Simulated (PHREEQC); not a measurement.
Part of a PHREEQC output (ion-association model, phreeqc.dat) (species under 1e-09 mol/kgw left out):

```
Initial solution 1.

-----------------------------Solution composition------------------------------

	Elements           Molality       Moles

	Cl                1.027e-02   1.027e-02
	Cu(2)             5.100e-03   5.100e-03
	K                 6.900e-05   6.900e-05
	N(5)              3.700e-03   3.700e-03

----------------------------Description of solution----------------------------

                                       pH  =   2.482      Charge balance
                                       pe  =   4.000
    Specific Conductance (µS/cm,  25°C)  = 2589
                        Density (g/cm³)  =   0.99780
                               Volume (L)  =   1.00313
                        Activity of water  =   1.000
                 Ionic strength (mol/kgw)  =   1.890e-02
                       Mass of water (kg)  =   1.000e+00
                 Total alkalinity (eq/kg)  =  -3.700e-03
                       Temperature (°C)  =  25.00
                  Electrical balance (eq)  =   5.095e-11
 Percent error, 100*(Cat-|An|)/(Cat+|An|)  =   0.00
                               Iterations  =   7
                                  Total H  = 1.110161e+02
                                  Total O  = 5.551732e+01

----------------------------Distribution of species----------------------------

                                               Log       Log       Log    mole V
   Species          Molality    Activity  Molality  Activity     Gamma  cm³/mol

   H+              3.700e-03   3.299e-03    -2.432    -2.482    -0.050      0.00
   H2O             5.551e+01   9.996e-01     1.744    -0.000     0.000     18.07
Cl            1.027e-02
   Cl-             1.019e-02   8.873e-03    -1.992    -2.052    -0.060     18.17
   CuCl+           8.265e-05   7.208e-05    -4.083    -4.142    -0.059      0.74
   CuCl2           3.420e-07   3.435e-07    -6.466    -6.464     0.002     31.02
Cu(2)         5.100e-03
   Cu+2            5.017e-03   3.018e-03    -2.300    -2.520    -0.221    -26.31
   CuCl+           8.265e-05   7.208e-05    -4.083    -4.142    -0.059      0.74
   CuCl2           3.420e-07   3.435e-07    -6.466    -6.464     0.002     31.02
   CuOH+           1.049e-08   9.146e-09    -7.979    -8.039    -0.059     (0)
K             6.900e-05
   K+              6.900e-05   6.006e-05    -4.161    -4.221    -0.060      9.10
N(5)          3.700e-03
   NO3-            3.700e-03   3.210e-03    -2.432    -2.494    -0.062     29.59

------------------------------Saturation indices-------------------------------

  Phase               SI** log IAP   log K(298 K,   1 atm)

  H2(g)           -13.01    -16.11   -3.10  H2
  H2O(g)           -1.50     -0.00    1.50  H2O
  O2(g)           -57.26    -60.15   -2.89  O2
  Sylvite          -7.17     -6.27    0.90  KCl

**For a gas, SI = log10(fugacity). Fugacity = pressure * phi / 1 atm.
  For ideal gases, phi = 1.
```

### Question
What share of the Cu does its main species hold, and what mean charge does dissolved Cu carry?

### Answer
Cu+2 holds 98 % of the Cu; over all its species the charge per Cu is 1.98.

No solid was allowed to form. Rows of some solids may be left out of the saturation table. The pe isn't typed and stays at its default of 4, so the indices of metals, sulfur and redox gases mean little.
